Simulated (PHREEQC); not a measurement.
Predominance of Fe at 10 °C: total Fe 5e-07 mol/kgw, in an inert sodium salt; pH is set by adding NaOH or an inert acid, and the ionic strength runs from 0.0010 to 0.40 mol/kgw over the map. No CO2 enters from the air. The second axis is log10 of total P in mol/kgw; Fe is present as Fe(3), under 0.21 atm of O2. Solids allowed: Goethite, Strengite. Others were left out.  Each point names the form that holds most of the Fe.

All values are PHREEQC results (ion-association model, wateq4f.dat), not measurements.

```
log total P | pH from 2 to 12 in steps of 0.83
  -1.2 | b  b  c  c  a  a  a  a  a  a  a  a  a
 -1.53 | b  b  c  c  a  a  a  a  a  a  a  a  a
 -1.87 | b  b  c  a  a  a  a  a  a  a  a  a  a
  -2.2 | b  b  c  a  a  a  a  a  a  a  a  a  a
 -2.53 | b  c  a  a  a  a  a  a  a  a  a  a  a
 -2.87 | b  c  a  a  a  a  a  a  a  a  a  a  a
  -3.2 | b  c  a  a  a  a  a  a  a  a  a  a  a
 -3.53 | b  a  a  a  a  a  a  a  a  a  a  a  a
 -3.87 | b  a  a  a  a  a  a  a  a  a  a  a  a
  -4.2 | b  a  a  a  a  a  a  a  a  a  a  a  a
 -4.53 | b  a  a  a  a  a  a  a  a  a  a  a  a
 -4.87 | d  a  a  a  a  a  a  a  a  a  a  a  a
  -5.2 | d  a  a  a  a  a  a  a  a  a  a  a  a
```

Key: a = Goethite (solid), b = FeH2PO4+2, c = Strengite (solid), d = Fe+3.

Phases and species missing from the database can't appear, and slow reactions may keep a real system off this map. H3PO4, which wateq4f.dat lacks, is added to it with the constant of phreeqc.dat. At this temperature some constants are extrapolated from 25 °C, and those without enthalpy data are left unchanged.
